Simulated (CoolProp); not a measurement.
The fluid at 560.43 K and 11.8 MPa flows at 0.091 m/s in a round tube of 50 mm bore and 0.25 µm roughness, fully developed (64/Re and Nu = 3.66 if laminar; Colebrook and Gnielinski if turbulent). The same conditions are run with several fluids, on thermodynamics alone (safety and materials aside).

Values from CoolProp's reference Helmholtz-energy equation of state of each fluid (m-xylene: Zhou 2012; toluene: Lemmon 2006; p-xylene: Zhou 2012; n-dodecane: Lemmon 2004; n-decane: Lemmon 2006).

Question: Rank m-xylene, toluene, p-xylene, n-dodecane, n-decane by Reynolds number, highest first.

Answer: toluene (27500), p-xylene (27300), m-xylene (26900), n-decane (19200), n-dodecane (16300)

| fluid | Darcy friction factor | pressure drop (Pa/m) | heat-transfer coefficient (W/(m² K)) | mass flow (kg/h) |
|---|---|---|---|---|
| m-xylene | 0.0241 | 1.25 | 233 | 401 |
| toluene | 0.0240 | 1.20 | 233 | 387 |
| p-xylene | 0.0240 | 1.24 | 239 | 401 |
| n-dodecane | 0.0273 | 1.28 | 206 | 365 |
| n-decane | 0.0261 | 1.16 | 210 | 346 |

Transport values come from each fluid's own correlations.
